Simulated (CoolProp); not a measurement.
The fluid at 293.15 K and 0.118 MPa is throttled through a valve to 0.0438 MPa with no heat exchange. The same conditions are run with several fluids, on thermodynamics alone (safety and materials aside).

The numbers come from the reference Helmholtz-energy equation of state of each fluid (ethylene: Smukala 2000; methane: Setzmann 1991; chloromethane (R40): Thol 2014; R407C: Lemmon 2003; R1123: Akasaka 2020) in CoolProp. Blends and air are pseudo-pure fits.

```tsv
fluid	temperature change (K)	final density (kg/m³)
ethylene	-0.8	0.507
methane	-0.3	0.289
chloromethane (R40)	-3.0	0.924
R407C	-1.6	1.57
R1123	-1.0	1.49
```
